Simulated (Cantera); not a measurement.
**Dilute partial oxidation**

An isothermal, constant-pressure homogeneous reactor starts with C2H4 : O2 : N2 = 0.025 : 0.02 : 1 (molar parts), equivalence ratio 3.8, at 1223 K and 15.8 atm.

Model: GRI-Mech 3.0 (53 species, 325 reactions), integrated in Cantera. GRI-Mech 3.0 was tuned for natural gas; its chemistry of ethylene as a main component is partial and can be far from experiment. The pressure lies above the range GRI-Mech 3.0 was tuned for (to about 10 atm). The temperature is held fixed by assumption; the heat of reaction is taken as removed at once.

| t (s) | x C2H4 | x O2 | x CH4 | x CH2O | x HCO |
|---|---|---|---|---|---|
| 0.000100 | 0.0239 | 0.0191 | 1.55e-10 | 2.49e-10 | <1e-12 |
| 0.000219 | 0.0239 | 0.0191 | 1.23e-9 | 1.65e-9 | <1e-12 |
| 0.000481 | 0.0239 | 0.0191 | 3.53e-8 | 4.65e-8 | 2.24e-11 |
| 0.00106 | 0.0105 | 0.00268 | 0.00153 | 0.000590 | 2.04e-7 |
| 0.00232 | 0.00886 | 0.000585 | 0.00235 | 0.000185 | 1.73e-8 |
| 0.00509 | 0.00835 | 0.000163 | 0.00287 | 6.49e-5 | 2.69e-9 |
| 0.0112 | 0.00803 | 4.44e-5 | 0.00326 | 2.06e-5 | 5.89e-10 |
| 0.0245 | 0.00771 | 8.80e-6 | 0.00361 | 5.13e-6 | 2.10e-10 |
| 0.0537 | 0.00728 | 8.25e-7 | 0.00391 | 1.21e-6 | 1.26e-10 |
| 0.118 | 0.00670 | 1.95e-8 | 0.00413 | 3.11e-7 | 9.58e-11 |
| 0.259 | 0.00605 | 2.66e-11 | 0.00429 | 3.19e-8 | 8.42e-11 |
| 0.568 | 0.00553 | <1e-12 | 0.00452 | 8.27e-9 | 7.94e-11 |
| 1.25 | 0.00524 | <1e-12 | 0.00496 | 8.39e-9 | 7.18e-11 |
| 2.73 | 0.00494 | <1e-12 | 0.00572 | 8.67e-9 | 6.02e-11 |
| 6.00 | 0.00449 | <1e-12 | 0.00688 | 8.93e-9 | 4.62e-11 |
x: mole fraction; the columns are a selection and need not sum to one.

Equilibrium at this temperature and pressure: C2H4 3.63e-5, O2 <1e-12, CH4 0.00810, CH2O 8.42e-9, HCO 4.76e-11 (gas phase only).
